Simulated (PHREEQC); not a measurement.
Part of a PHREEQC output (ion-association model, phreeqc.dat) (species under 1e-09 mol/kgw left out):

```
Initial solution 1.

-----------------------------Solution composition------------------------------

	Elements           Molality       Moles

	C(4)              7.600e-05   7.600e-05
	Cl                8.100e-05   8.100e-05
	K                 8.100e-05   8.100e-05
	N(-3)             2.500e-03   2.500e-03
	Na                7.600e-05   7.600e-05

----------------------------Description of solution----------------------------

                                       pH  =  10.260      Charge balance
                                       pe  =   4.000
    Specific Conductance (µS/cm,  25°C)  = 75
                        Density (g/cm³)  =   0.99704
                               Volume (L)  =   1.00303
                        Activity of water  =   1.000
                 Ionic strength (mol/kgw)  =   4.180e-04
                       Mass of water (kg)  =   1.000e+00
                 Total alkalinity (eq/kg)  =   2.576e-03
                       Total CO2 (mol/kg)  =   7.600e-05
                       Temperature (°C)  =  25.00
                  Electrical balance (eq)  =   4.306e-13
 Percent error, 100*(Cat-|An|)/(Cat+|An|)  =   0.00
                               Iterations  =   7
                                  Total H  = 1.110204e+02
                                  Total O  = 5.550663e+01

----------------------------Distribution of species----------------------------

                                               Log       Log       Log    mole V
   Species          Molality    Activity  Molality  Activity     Gamma  cm³/mol

   OH-             1.885e-04   1.841e-04    -3.725    -3.735    -0.010     -4.12
   H2O             5.551e+01   9.999e-01     1.744    -0.000     0.000     18.07
C(4)          7.600e-05
   HCO3-           3.967e-05   3.876e-05    -4.402    -4.412    -0.010     24.67
   CO3-2           3.628e-05   3.306e-05    -4.440    -4.481    -0.040     -5.31
   NaCO3-          4.677e-08   4.569e-08    -7.330    -7.340    -0.010     -1.04
   CO2             4.791e-09   4.792e-09    -8.320    -8.319     0.000     34.43
   NaHCO3          1.617e-09   1.617e-09    -8.791    -8.791     0.000      1.80
Cl            8.100e-05
   Cl-             8.100e-05   7.912e-05    -4.092    -4.102    -0.010     18.06
K             8.100e-05
   K+              8.100e-05   7.912e-05    -4.092    -4.102    -0.010      9.00
N(-3)         2.500e-03
   NH3             2.275e-03   2.275e-03    -2.643    -2.643     0.000     24.42
   NH4+            2.248e-04   2.195e-04    -3.648    -3.659    -0.010     17.95
Na            7.600e-05
   Na+             7.595e-05   7.420e-05    -4.119    -4.130    -0.010     -1.49
   NaCO3-          4.677e-08   4.569e-08    -7.330    -7.340    -0.010     -1.04
   NaHCO3          1.617e-09   1.617e-09    -8.791    -8.791     0.000      1.80

------------------------------Saturation indices-------------------------------

  Phase               SI** log IAP   log K(298 K,   1 atm)

  CO2(g)           -6.85     -8.32   -1.47  CO2
  H2(g)           -28.57    -31.67   -3.10  H2
  H2O(g)           -1.50     -0.00    1.50  H2O
  Halite           -9.80     -8.23    1.57  NaCl
  NH3(g)           -4.44     -2.64    1.80  NH3
  O2(g)           -26.15    -29.04   -2.89  O2
  Sylvite          -9.10     -8.20    0.90  KCl

**For a gas, SI = log10(fugacity). Fugacity = pressure * phi / 1 atm.
  For ideal gases, phi = 1.
```

### Question
What share of the N does its main species hold, and what mean charge does dissolved N carry?

### Answer
NH3 holds 91 % of the N; over all its species the charge per N is 0.09.

This is a speciation only: nothing precipitates in the calculation. Rows of some solids may be left out of the saturation table. The pe isn't typed and stays at its default of 4, so the indices of metals, sulfur and redox gases mean little.
